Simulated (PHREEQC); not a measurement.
PHREEQC input (ion-association model, wateq4f.dat):

```
SOLUTION_MASTER_SPECIES
  Tma  Tma+  0  Tma  74.145  # tetramethylammonium, taken as a free cation
SOLUTION_SPECIES
  Tma+ = Tma+
    -log_k 0
    -gamma 4.0 0
SOLUTION 1
  temp 38
  units mmol/kgw
  pH 7 charge
  F 1.067
  Tma 0.067
END
```

Output (species under 1e-12 mol/kgw left out):

```
Initial solution 1.

-----------------------------Solution composition------------------------------

	Elements           Molality       Moles

	F                 1.067e-03   1.067e-03
	Tma               6.700e-05   6.700e-05

----------------------------Description of solution----------------------------

                                       pH  =   3.316      Charge balance
                                       pe  =   4.000
                        Activity of water  =   1.000
                 Ionic strength (mol/kgw)  =   5.626e-04
                       Mass of water (kg)  =   1.000e+00
                 Total alkalinity (eq/kg)  =  -1.000e-03
                       Temperature (°C)  =  38.00
                  Electrical balance (eq)  =   9.458e-15
 Percent error, 100*(Cat-|An|)/(Cat+|An|)  =   0.00
                               Iterations  =   7
                                  Total H  = 1.110134e+02
                                  Total O  = 5.550622e+01

----------------------------Distribution of species----------------------------

                                               Log       Log       Log    mole V
   Species          Molality    Activity  Molality  Activity     Gamma  cm³/mol

   H+              4.956e-04   4.826e-04    -3.305    -3.316    -0.012      0.00
   OH-             5.352e-11   5.205e-11   -10.272   -10.284    -0.012     (0)
   H2O             5.551e+01   1.000e+00     1.744    -0.000     0.000     18.14
F             1.067e-03
   F-              5.614e-04   5.461e-04    -3.251    -3.263    -0.012     (0)
   HF              5.024e-04   5.025e-04    -3.299    -3.299     0.000     (0)
   HF2-            1.173e-06   1.141e-06    -5.931    -5.943    -0.012     (0)
   H2F2            4.070e-07   4.071e-07    -6.390    -6.390     0.000     (0)
Tma           6.700e-05
   Tma+            6.700e-05   6.517e-05    -4.174    -4.186    -0.012     (0)

------------------------------Saturation indices-------------------------------

  Phase               SI** log IAP   log K(311 K,   1 atm)

  H2(g)           -14.63    -17.84   -3.20  H2
  H2O(g)           -1.19     -0.00    1.19  H2O
  O2(g)           -49.71    -52.69   -2.97  O2

**For a gas, SI = log10(fugacity). Fugacity = pressure * phi / 1 atm.
  For ideal gases, phi = 1.
```

Precipitation was switched off in this run. (CH3)4N+ isn't in the database: it is added as a free cation with an ion size of 4 Å. Constants without temperature data keep their 25 °C values here. Rows of some solids may be left out of the saturation table. The pe isn't typed and stays at its default of 4, so the indices of metals, sulfur and redox gases mean little. Solids whose constants lack an enthalpy keep their 25 °C log K in the table.
